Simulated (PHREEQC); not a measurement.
Model water analysis in mg/L, 20 °C, pH 7.28, pe 2:

| constituent | mg/L |
|---|---|
| Na | 108 |
| K | 0.759 |
| Ca | 54.3 |
| Mg | 8.53 |
| Cl | 48.8 |
| S(6) as SO4 | 194 |
| Alkalinity as HCO3 | 180 |
| Zn | 19.2 |
| Ba | 0.248 |
| Br | 0.138 |

Valence states are taken as typed.

Computed with PHREEQC (ion-association model, wateq4f.dat).

```
Quantity                       Value
--------------------  --------------
ionic strength        0.0112 mol/kgw
charge-balance error           2.2 %
```

```json
[
 {"species": "Na+", "molality": "0.00467", "activity": "0.00420", "log γ": "-0.046"},
 {"species": "HCO3-", "molality": "0.00276", "activity": "0.00248", "log γ": "-0.045"},
 {"species": "SO4-2", "molality": "0.00175", "activity": "0.00115", "log γ": "-0.183"},
 {"species": "Cl-", "molality": "0.00138", "activity": "0.00123", "log γ": "-0.048"},
 {"species": "Ca+2", "molality": "0.00116", "activity": "0.000766", "log γ": "-0.181"},
 {"species": "CO2", "molality": "0.000313", "activity": "0.000314", "log γ": "0.001"},
 {"species": "Mg+2", "molality": "0.000298", "activity": "0.000198", "log γ": "-0.178"}
]
```

No solid was allowed to form. Examples of supersaturated solids here: Barite, ZnCO3:H2O. Others may be too. Complexes and solids missing from the database can't appear. The database's zinc carbonate complexes are estimates, stronger than later reviews accept.
